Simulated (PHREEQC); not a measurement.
# Sulfide liquor

A solution holds 6.5 mmol/kgw NaHS, 2.2 mmol/kgw NaCl and 0.15 mmol/kgw ZnCl2, at 40 °C. Closed to the air; pH follows from the charge balance.

Model: ion-association model, wateq4f.dat, run in PHREEQC.

### Question
Give the saturation index SI = log(IAP/K) of ZnS(a) (ZnS), Sphalerite (ZnS), before anything precipitates. Which could form?

### Answer
ZnS(a) +1.37; Sphalerite +3.77. Supersaturated: ZnS(a), Sphalerite. (pH 8.99.)

Constants without temperature data keep their 25 °C values here.
